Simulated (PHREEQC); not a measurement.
# Copper plating or etch bath (model solution)

Solution (82 °C): 0.0017 mol/kgw CuSO4, 0.0019 mol/kgw HBF4 and 0.0019 mol/kgw KCl. Closed to the air; pH follows from the charge balance.

Computed with PHREEQC (ion-association model, wateq4f.dat).

Task: Give the saturation index SI = log(IAP/K) of CuF2:2H2O (CuF2:2H2O), Atacamite (Cu2(OH)3Cl), Cu(OH)2 (Cu(OH)2), Tenorite (CuO), Chalcanthite (CuSO4:5H2O), before anything precipitates. Which could form?

Result: CuF2:2H2O -4.05; Atacamite -5.09; Cu(OH)2 -3.95; Tenorite -2.93; Chalcanthite -3.69. All of them are undersaturated. (pH 2.96.)

Away from 25 °C the constants follow the database's enthalpies or fits; those with neither stay at their 25 °C values. Real BF4- forms and hydrolyses slowly; the run takes it at equilibrium.
